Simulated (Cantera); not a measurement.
# Equilibrium for metals in furnace atmospheres: Cu + O₂ + N₂

Input: 1 mol Cu, 1.2 mol O₂, 110 mol N₂.

These are equilibrium values from Cantera (NASA tables, ideal gas, pure condensed phases), not measurements of a reactor. Candidate condensed phases: Cu, CuO, Cu₂O; 12 gas species. Mutual solubility and eutectic melting of coexisting phases are not modelled. The numbers say what is thermodynamically allowed, not how fast it happens.

Stable condensed phases:

```
T in °C \ P in Pa
              10      41     160     670    2700   11000   45000  180000  740000 3000000
   1052        A       B       B       B       B       B       B       B       B       B
   1002        B       B       B       B       B       B       B       B       B       C
    952        B       B       B       B       B       B       B       B       C       C
    902        B       B       B       B       B       B       B       D       C       C
    852        B       B       B       B       B       B       B       C       C       C
    802        B       B       B       B       B       B       C       C       C       C
    752        B       B       B       B       B       C       C       C       C       C
    702        B       B       B       D       C       C       C       C       C       C
    652        B       B       C       C       C       C       C       C       C       C
    602        B       C       C       C       C       C       C       C       C       C
    552        C       C       C       C       C       C       C       C       C       C
    502        C       C       C       C       C       C       C       C       C       C
```

A: Cu; B: Cu₂O; C: CuO; D: CuO + Cu₂O.
